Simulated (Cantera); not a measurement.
Standard-state values (1 bar) from the NASA 1993 polynomials, evaluated with Cantera. Values are per mole of reaction as written; species without (g) are pure solids or liquids, kept so even where they would boil at 1 bar.

Task: Between 1325 and 2225 K, where is each reaction favourable under standard conditions?
- 3 Ba + 3 H2O(g) + O3(g) → 3 Ba(OH)2

Result: 
- 3 Ba + 3 H2O(g) + O3(g) → 3 Ba(OH)2: ΔG° is -1510 kJ at 1325 K and -1130 kJ at 2225 K; it stays negative (K > 1). ΔH° is -2026 kJ and ΔS° -402 J/K at 2225 K.
